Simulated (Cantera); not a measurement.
**Reactions in the system N-O-V**

Source: NASA polynomial tables (part measured, part estimated), evaluated in Cantera. Values are per mole of reaction as written; species without (g) are pure solids or liquids, kept so even where they would boil at 1 bar. VO: taken at fixed stoichiometry.

N2O(g) + V → VO + N2(g)

| T (K) | ΔH° (kJ) | ΔS° (J/K) | ΔG° (kJ) | log10 K |
|---|---|---|---|---|
| 1598 | -502.3 | -3.8 | -496.3 | 16.22 |
| 1673 | -501.6 | -3.3 | -496.1 | 15.49 |
| 1748 | -500.9 | -2.9 | -495.8 | 14.82 |
| 1823 | -500.2 | -2.5 | -495.6 | 14.20 |
| 1898 | -499.4 | -2.1 | -495.5 | 13.64 |
